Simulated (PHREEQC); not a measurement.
Make-up at 20 °C: 0.14 mol Na2S, 0.019 mol SrBr2, 5.8e-05 mol BaCl2 and 0.039 mol NH4HSO4 per kg of water. Closed to the air; pH follows from the charge balance.

The numbers come from PHREEQC with the ion-association model, wateq4f.dat.

Q: The ionic strength comes out as 0.385 mol/kgw. What activity coefficients do SO4-2, Na+, NH4+, Cl-, NH4SO4- get?

A: SO4-2 0.23, Na+ 0.72, NH4+ 0.73, Cl- 0.66, NH4SO4- 0.70.

No solid was allowed to form. The solution is supersaturated, for example in Barite, Celestite, so a real one may precipitate; this is no full list. With this much S-2 the pH rests on the database's HS-/S-2 constant; if that pK is higher, the solution is more alkaline. The database's pK near 12.9 for HS-/S-2 is now thought far too low, so its S-2 is overstated. The polysulfide entries of wateq4f.dat were taken out for this run.
